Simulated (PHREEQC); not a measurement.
HNO3 is added in steps, without added water, to 1 kg of water holding 4.8 mmol/kgw KH2PO4 and 0.0076 mmol/kgw H4SiO4, at 25 °C. Oxygen alone is held at its pressure in air (log pO2 = -0.68). CO2 from the air is kept out. Precipitation was switched off in this run.

Base run: PHREEQC, ion-association model, wateq4f.dat. Each further column changes one thing. The table gives H3PO4 (mol/kgw).

```tsv
HNO3 added (mol)	base	KH2PO4 from 0.0048 to 0.024 mol/kgw	0.0019 mol/kgw NaCl added	temperature from 25 to 65 °C	solids may form
0	9.57e-6	7.19e-5	9.63e-6	1.47e-5	9.57e-6
0.00225	0.000758	0.00161	0.000749	0.000949	0.000758
0.00525	0.00151	0.00364	0.00150	0.00185	0.00151
0.0075	0.00193	0.00508	0.00192	0.00233	0.00193
0.00975	0.00227	0.00644	0.00225	0.00268	0.00227
0.01275	0.00261	0.00811	0.00260	0.00303	0.00261
0.015	0.00281	0.00926	0.00280	0.00322	0.00281
```

H3PO4, which wateq4f.dat lacks, is added to it with the constant of phreeqc.dat. Constants without temperature data keep their 25 °C values here. Solids allowed in the column 'solids may form': SiO2(a).
